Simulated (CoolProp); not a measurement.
The fluid at 293.15 K and 10.6 MPa is throttled through a valve to 5.01 MPa with no heat exchange. The same conditions are run with several fluids, on thermodynamics alone (safety and materials aside).

Values from CoolProp's reference Helmholtz-energy equation of state of each fluid (nitrous oxide: Lemmon 2006; R13: Platzer 1990; CHF3 (R23): Penoncello 2003; R1123: Akasaka 2020; R1234yf: Lemmon 2022). The equations of Platzer and Polt are older, rougher fits.

Q: Rank nitrous oxide, R13, CHF3 (R23), R1123, R1234yf by temperature change (K), highest first.

A: R1234yf (+0.9), R1123 (-0.6), R13 (-3.2), nitrous oxide (-3.5), CHF3 (R23) (-4.6)

| fluid | final density (kg/m³) |
|---|---|
| nitrous oxide | 816 |
| R13 | 1050 |
| CHF3 (R23) | 941 |
| R1123 | 1060 |
| R1234yf | 1130 |
